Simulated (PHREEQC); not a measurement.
PHREEQC input (Pitzer model, pitzer.dat):

```
SOLUTION 1
  temp 20
  units mol/kgw
  pH 7 charge
  S(6) 1.6
  Mg 1.6
  Cl 5.2
  Fe 2.6
END
```

Output (species under 1e-08 mol/kgw left out):

```
Initial solution 1.

-----------------------------Solution composition------------------------------

	Elements           Molality       Moles

	Cl                5.200e+00   5.200e+00
	Fe                2.600e+00   2.600e+00
	Mg                1.600e+00   1.600e+00
	S(6)              1.600e+00   1.600e+00

----------------------------Description of solution----------------------------

                                       pH  =   4.817      Charge balance
                                       pe  =   4.000
    Specific Conductance (µS/cm,  20°C)  = 76239
                        Density (g/cm³)  =   1.37595
                               Volume (L)  =   1.10626
                        Activity of water  =   0.665
                 Ionic strength (mol/kgw)  =   1.420e+01
                       Mass of water (kg)  =   1.000e+00
                 Total alkalinity (eq/kg)  =   2.145e-14
                       Temperature (°C)  =  20.00
                  Electrical balance (eq)  =  -6.030e-12
 Percent error, 100*(Cat-|An|)/(Cat+|An|)  =  -0.00
                               Iterations  =  14
                         Gamma iterations  =   6
                      Osmotic coefficient  =   2.05776
                         Density of water  =   0.99820
                                  Total H  = 1.110124e+02
                                  Total O  = 6.190622e+01

----------------------------Distribution of species----------------------------

                                                    MacInnes  MacInnes
                                MacInnes       Log       Log       Log    mole V
   Species          Molality    Activity  Molality  Activity     Gamma  cm³/mol

   H+              9.620e-07   1.523e-05    -6.017    -4.817     1.199      0.00
   OH-             1.702e-08   2.990e-10    -7.769    -9.524    -1.755     14.52
   H2O             5.551e+01   6.651e-01     1.744    -0.177     0.000     18.05
Cl            5.200e+00
   Cl-             5.200e+00   4.590e+00     0.716     0.662    -0.054     20.97
Fe            2.600e+00
   Fe+2            2.600e+00   5.067e+01     0.415     1.705     1.290    -12.90
Mg            1.600e+00
   Mg+2            1.600e+00   6.025e+01     0.204     1.780     1.576    -14.27
   MgOH+           3.111e-06   2.621e-06    -5.507    -5.582    -0.074     (0)
S(6)          1.600e+00
   SO4-2           1.600e+00   4.288e-03     0.204    -2.368    -2.572     32.38
   HSO4-           2.166e-06   5.420e-06    -5.664    -5.266     0.398     42.28

------------------------------Saturation indices-------------------------------

  Phase               SI** log IAP   log K(293 K,   1 atm)

  Bischofite       -2.61      2.04    4.65  MgCl2:6H2O
  Brucite          -6.33    -17.27  -10.94  Mg(OH)2
  Epsomite          0.06     -1.83   -1.89  MgSO4:7H2O
  H2O(g)           -1.81     -0.18    1.63  H2O
  Hexahydrite      -0.10     -1.65   -1.55  MgSO4:6H2O
  Kieserite        -0.58     -0.76   -0.18  MgSO4:H2O
  Leonhardite      -0.41     -1.30   -0.89  MgSO4:4H2O
  MgCl2_2H2O      -12.23      2.75   14.98  MgCl2:2H2O
  MgCl2_4H2O       -4.68      2.40    7.08  MgCl2:4H2O
  Pentahydrite     -0.19     -1.47   -1.28  MgSO4:5H2O

**For a gas, SI = log10(fugacity). Fugacity = pressure * phi / 1 atm.
  For ideal gases, phi = 1.
```

No solid was allowed to form. The solution is supersaturated, for example in Epsomite, so a real one may precipitate; this is no full list. Species that the database lacks are ignored. In brines, pH and single-ion activities rest on the MacInnes convention. Rows of some solids may be left out of the saturation table. The pe isn't typed and stays at its default of 4, so the indices of metals, sulfur and redox gases mean little.
